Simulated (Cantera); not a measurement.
Charge: 1 mol CHF₃, 0.044 mol CH₄, at 625 °C and 5700 Pa.

These are equilibrium values from Cantera (NASA tables, ideal gas, pure condensed phases), not measurements of a reactor. Candidate condensed phases: C, C₆H₆, C₇H₈, C₈H₁₈; 95 gas species. Condensed phases not in the tables: fluorocarbon polymer. Gases not in the tables: C₂F₆ and larger saturated fluorocarbons. Rates play no part.

Base state: HF 0.721, CF₄ 0.279 (mole fractions); condensed: C(graphite).

What changes in the equilibrium state with this change: temperature from 625 °C to 1652 °C?


```tsv
species	before	after
HF	0.721	0.714
CF₄	0.279	0.269
CF₂	<1e-9	0.0127
F	<1e-9	0.00332
CF₃	<1e-9	0.00131
CF	<1e-9	1.05e-5
C(graphite), mol	0.588	0.578
```
